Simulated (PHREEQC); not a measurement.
# Geothermal or formation water: an equilibrium model

Synthetic water in mg/kgw, 40 °C, pH 6.42:

```csv
constituent,mg/kgw
Na,1640
K,136
Ca,119
Mg,407
Cl,3180
S(6) as SO4,1100
Alkalinity as HCO3,9.59
Ba,2.04
Si as SiO2,7.4
Br,0.461
B,14.7
```

Valence states are taken as typed.

The numbers come from PHREEQC with the Pitzer model, pitzer.dat.

No solid was allowed to form.

Task: Estimate the specific conductance.

Result: specific conductance 15200 µS/cm.

Task: In which forms is C present?

Result: HCO3- 64 %, CO2 36 % of the C.

Examples of supersaturated solids here: Barite. Others may be too. Away from 25 °C the constants follow the database's enthalpies or fits; those with neither stay at their 25 °C values.
